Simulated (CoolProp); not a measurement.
The fluid at 293.15 K and 0.0577 MPa (gas) is heated at constant pressure to 359.3 K. The same conditions are run with several fluids, on thermodynamics alone (safety and materials aside).

The numbers come from the reference Helmholtz-energy equation of state of each fluid (trans-2-butene: Lemmon 2005; cis-2-butene: Lemmon 2005; R1234ze(E): Thol 2016; nitrogen: Span 2000; R507A: Lemmon 2003) in CoolProp. Blends and air are pseudo-pure fits.

| fluid | heat (kJ/kg) | final density (kg/m³) |
|---|---|---|
| trans-2-butene | [?] | 1.09 |
| cis-2-butene | [?] | 1.09 |
| R1234ze(E) | 61.1 | 2.22 |
| nitrogen | [?] | [?] |
| R507A | [?] | [?] |

Task: Complete the blanks.

Result: 
- trans-2-butene, heat (kJ/kg): 111
- cis-2-butene, heat (kJ/kg): 104
- nitrogen, heat (kJ/kg): 68.9
- nitrogen, final density (kg/m³): 0.541
- R507A, heat (kJ/kg): 60.4
- R507A, final density (kg/m³): 1.92
